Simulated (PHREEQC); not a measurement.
A made-up water analysis in mmol/kgw, 17 °C, pH 7.95, pe 10.7:

| constituent | mmol/kgw |
|---|---|
| Na | 145 |
| K | 19.5 |
| Ca | 2.93 |
| Mg | 3.69 |
| Cl | 177 |
| S(6) | 0.559 |
| Alkalinity (meq/kgw) | 0.0565 |
| Li | 5.5 |
| N(5) | 0.987 |
| Zn | 0.163 |
| Si | 0.0689 |
| Ba | 0.02 |

Cl is adjusted to close the charge balance.
Valence states are taken as typed.

Equilibrium calculation in PHREEQC: ion-association model, phreeqc.dat.

Question: The ionic strength comes out as 0.191 mol/kgw. What activity coefficients do ZnCl+, Cl-, Ca+2, LiSO4-, K+ get?

Answer: ZnCl+ 0.72, Cl- 0.72, Ca+2 0.33, LiSO4- 0.74, K+ 0.72.

Precipitation was switched off in this run. The solution is supersaturated, for example in Barite, so a real one may precipitate; this is no full list.
